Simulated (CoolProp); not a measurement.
n-dodecane at 298.15 K and 0.418 MPa is throttled through a valve to 0.289 MPa with no heat exchange. Each further row changes one setting.

Computed with CoolProp (reference Helmholtz-energy equation of state, Lemmon 2004). It is a short technical equation, of lower accuracy than the large ones.

| case | temperature change (K) |
|---|---|
| as stated | +0.1 |
| outlet pressure 0.0867 MPa | +0.1 |
| outlet pressure 0.376 MPa | +0.0 |
